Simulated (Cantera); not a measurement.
Input: 1 mol TiO2, 1.3 mol CH4, 4.6 mol N2, held at 3.00 mbar.

Method: chemical equilibrium by Gibbs-energy minimisation in Cantera with the NASA 1993 tables (ideal gas, pure condensed phases). Candidate condensed phases: C, C6H6, C7H8, C8H18, H2O, Ti, TiC, TiN, TiO, TiO2, Ti2O3, Ti3O5, Ti4O7; 139 gas species. Mutual solubility and eutectic melting of coexisting phases are not modelled. TiN: taken at fixed stoichiometry. The numbers say what is thermodynamically allowed, not how fast it happens. All values below are at 1725 °C.

Base state: N2 0.522, H2 0.305, CO 0.157, H 0.0162, TiO 0.000197, H2O 0.000122, CO2 1.37e-5, Ti 1.02e-5 (mole fractions); condensed: TiN(s) + Ti2O3(s).

Task: What changes in the equilibrium state with this change: TiO2 replaced by PbO?

Result: 
```csv
species,before,after
N2,0.522,0.493
H2,0.305,0.270
Pb,0,0.108
CO,0.157,0.108
H,0.0162,0.0152
TiO,0.000197,0
C2H2 (acetylene),<1e-9,0.000205
CO2,1.37e-5,<1e-9
H2O,0.000122,1.03e-8
Ti,1.02e-5,0
HCN,8.08e-7,0.00534
"TiN(s), mol",0.533,0
"Ti2O3(s), mol",0.232,0
"C(graphite), mol",0,0.244
```
Further candidate phases: Pb, PbO, PbO2, Pb3O4.
